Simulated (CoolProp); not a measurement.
R1234ze(E) at 259.43 K and 4.62 MPa flows at 0.095 m/s in a round tube of 20 mm bore and 0.25 µm roughness, fully developed (64/Re and Nu = 3.66 if laminar; Colebrook and Gnielinski if turbulent). Each further row changes one setting.

Values from CoolProp's reference Helmholtz-energy equation of state, Thol 2016.

| case | Reynolds number | Darcy friction factor | pressure drop (Pa/m) | heat-transfer coefficient (W/(m² K)) | mass flow (kg/h) |
|---|---|---|---|---|---|
| as stated | 7510 | 0.0334 | 9.73 | [?] | [?] |
| velocity 0.19 m/s | 15000 | 0.0278 | [?] | 438 | 278 |
| diameter 40 mm | 15000 | 0.0278 | 4.05 | 219 | 555 |

Problem. Some entries are withheld; supply them.

Solution. 
- as stated, heat-transfer coefficient (W/(m² K)): 231
- as stated, mass flow (kg/h): 139
- velocity 0.19 m/s, pressure drop (Pa/m): 32.4

Viscosity comes from a separate model (Bell 2016), an estimate that may be off by 10 % or more. Thermal conductivity comes from a separate model (Perkins 2011).
